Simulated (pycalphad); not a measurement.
The Al-W system

CALPHAD calculation (pycalphad, COST 507 light-alloy database (1999)), 1 atm. No gas phase is included, though pure Al would boil below 3050 K. The data set is of 1999 and partly superseded. Diffusion is slow at the low end, where real alloys seldom reach equilibrium.

Phases 1 to 3 are ordered by rising W content. The map covers 500 K to 3050 K; reactions that its mapper missed or could not classify are not listed.

```json
[
 {"reaction on cooling": "LIQUID + AL2W → AL7W3", "T (K)": "1706.8", "W in phase 1 (at.%)": "19.0", "W in phase 2 (at.%)": "30.0", "W in phase 3 (at.%)": "33.3"},
 {"reaction on cooling": "LIQUID + AL7W3 → AL77W23", "T (K)": "1648.2", "W in phase 1 (at.%)": "17.2", "W in phase 2 (at.%)": "23.0", "W in phase 3 (at.%)": "30.0"},
 {"reaction on cooling": "LIQUID + AL77W23 → AL4W", "T (K)": "1604.1", "W in phase 1 (at.%)": "12.7", "W in phase 2 (at.%)": "20.0", "W in phase 3 (at.%)": "23.0"},
 {"reaction on cooling": "AL2W → AL7W3 + BCC_A2", "T (K)": "1602.6", "W in phase 1 (at.%)": "30.0", "W in phase 2 (at.%)": "33.3", "W in phase 3 (at.%)": "84.7"},
 {"reaction on cooling": "AL7W3 → AL77W23 + BCC_A2", "T (K)": "1580.0", "W in phase 1 (at.%)": "23.0", "W in phase 2 (at.%)": "30.0", "W in phase 3 (at.%)": "84.1"},
 {"reaction on cooling": "AL77W23 → AL4W + BCC_A2", "T (K)": "?", "W in phase 1 (at.%)": "20.0", "W in phase 2 (at.%)": "23.0", "W in phase 3 (at.%)": "84.0"},
 {"reaction on cooling": "LIQUID + AL5W → AL12W", "T (K)": "969.5", "W in phase 1 (at.%)": "0.03", "W in phase 2 (at.%)": "7.7", "W in phase 3 (at.%)": "16.7"},
 {"reaction on cooling": "LIQUID + AL12W → FCC_A1", "T (K)": "?", "W in phase 1 (at.%)": "0.01", "W in phase 2 (at.%)": "0.03", "W in phase 3 (at.%)": "7.7"}
]
```

Question: What belongs in the gaps?

Answer: 
- AL77W23 → AL4W + BCC_A2, T (K): 1571.0
- LIQUID + AL12W → FCC_A1, T (K): 933.6

Database names, with the compositions (at.%) that they take in these runs: AL2W: Al 67 W 33; AL7W3: Al 70 W 30; AL77W23: Al 77 W 23; AL4W: Al 80 W 20; AL5W: Al 83 W 17; AL12W: Al 92 W 8. FCC_A1 is fcc; BCC_A2 is bcc.
